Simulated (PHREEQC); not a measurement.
Predominance of Si at 25 °C: total Si 4e-06 mol/kgw, in an inert sodium salt; pH is set by adding NaOH or an inert acid, and the ionic strength runs from 0.010 to 0.45 mol/kgw over the map. No CO2 enters from the air. The second axis is log10 of total F in mol/kgw; Si is present as Si, under 0.21 atm of O2. Solids allowed: Quartz. Others were left out.  Each point names the form that holds most of the Si.

Equilibrium calculation in PHREEQC: ion-association model, wateq4f.dat.

```
log total F | pH from 1 to 13 in steps of 0.75
    -1 | 3  3  3  3  3  3  3  1  1  1  1  1  2  2  2  2  4
  -1.5 | 3  3  3  3  3  3  1  1  1  1  1  1  2  2  2  2  4
    -2 | 3  3  3  3  3  1  1  1  1  1  1  1  2  2  2  2  4
  -2.5 | 1  1  3  3  1  1  1  1  1  1  1  1  2  2  2  2  4
    -3 | 1  1  1  1  1  1  1  1  1  1  1  1  2  2  2  2  4
  -3.5 | 1  1  1  1  1  1  1  1  1  1  1  1  2  2  2  2  4
    -4 | 1  1  1  1  1  1  1  1  1  1  1  1  2  2  2  2  4
  -4.5 | 1  1  1  1  1  1  1  1  1  1  1  1  2  2  2  2  4
    -5 | 1  1  1  1  1  1  1  1  1  1  1  1  2  2  2  2  4
  -5.5 | 1  1  1  1  1  1  1  1  1  1  1  1  2  2  2  2  4
    -6 | 1  1  1  1  1  1  1  1  1  1  1  1  2  2  2  2  4
  -6.5 | 1  1  1  1  1  1  1  1  1  1  1  1  2  2  2  2  4
    -7 | 1  1  1  1  1  1  1  1  1  1  1  1  2  2  2  2  4
```

Key: 1 = H4SiO4 (aq), 2 = H3SiO4-, 3 = SiF6-2, 4 = H2SiO4-2.

Phases and species missing from the database can't appear, and slow reactions may keep a real system off this map. SiF6-2 is the database's only silicon fluoride.
